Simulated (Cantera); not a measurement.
What does this Cantera script print?

```python
import numpy as np
import cantera as ct

gas_names = """
    O2 H2O
""".split()
cond_names = """
    Cu(cr) CuO(s) CuO2H2(s) Cu2O(s)
""".split()


def load(file, names, dense=False):
    # The tables refer to 1 bar. Condensed volumes are neglected.
    table = {s.name: s for s in ct.Species.list_from_file(file)}
    out = []
    for n in names:
        d = dict(table[n].input_data)
        d["thermo"] = dict(d["thermo"], **{"reference-pressure": 1e5})
        if dense:
            d["equation-of-state"] = {"model": "constant-volume", "density": "1e6 g/cm^3"}
        out.append(ct.Species.from_dict(d))
    return out


species = {s.name: s for s in load("nasa_gas.yaml", gas_names) + load("nasa_condensed.yaml", cond_names)}
T = 1325
g = {n: (s.thermo.h(T) - T * s.thermo.s(T)) / (ct.gas_constant * T * np.log(10)) for n, s in species.items()}
valid = cond_names  # the entries whose range holds T


def stable(la, lb):
    # potentials (over RT ln 10) of the two non-metals from log10 p(O2) and log10 p(H2O) in bar
    mu = {}
    mu["O"] = (g["O2"] + la) / 2
    mu["H"] = (g["H2O"] + lb - 1 * mu["O"]) / 2
    cost = {}
    for n in valid:
        c = species[n].composition
        cost[n] = (g[n] - sum(c.get(e, 0) * m for e, m in mu.items())) / c["Cu"]
    return min(cost, key=cost.get)


results = []
for lb in [1, -0.2, -1.3, -2.5, -3.7, -4.8, -6, -7.2, -8.3, -9.5, -10.7, -11.8, -13]:
    row = [stable(la, lb) for la in [-16, -15, -14, -13, -12, -11, -10, -9, -8, -7, -6, -5, -4, -3, -2, -1, 0]]
    results.append(row)
    print(f"{lb:6.1f}  " + " ".join(f"{valid.index(n):x}" for n in row))
print("key: " + ", ".join(f"{i:x} {n}" for i, n in enumerate(valid)))
```

It prints:

```
   1.0  0 0 0 0 0 0 0 0 0 0 0 3 3 3 3 3 1
  -0.2  0 0 0 0 0 0 0 0 0 0 0 3 3 3 3 3 1
  -1.3  0 0 0 0 0 0 0 0 0 0 0 3 3 3 3 3 1
  -2.5  0 0 0 0 0 0 0 0 0 0 0 3 3 3 3 3 1
  -3.7  0 0 0 0 0 0 0 0 0 0 0 3 3 3 3 3 1
  -4.8  0 0 0 0 0 0 0 0 0 0 0 3 3 3 3 3 1
  -6.0  0 0 0 0 0 0 0 0 0 0 0 3 3 3 3 3 1
  -7.2  0 0 0 0 0 0 0 0 0 0 0 3 3 3 3 3 1
  -8.3  0 0 0 0 0 0 0 0 0 0 0 3 3 3 3 3 1
  -9.5  0 0 0 0 0 0 0 0 0 0 0 3 3 3 3 3 1
 -10.7  0 0 0 0 0 0 0 0 0 0 0 3 3 3 3 3 1
 -11.8  0 0 0 0 0 0 0 0 0 0 0 3 3 3 3 3 1
 -13.0  0 0 0 0 0 0 0 0 0 0 0 3 3 3 3 3 1
key: 0 Cu(cr), 1 CuO(s), 2 CuO2H2(s), 3 Cu2O(s)
```

Standard-state values (1 bar) from the NASA 1993 polynomials, evaluated with Cantera. Part of the grid cannot be reached: there another gas would pass 10 bar, or a non-metal would condense.
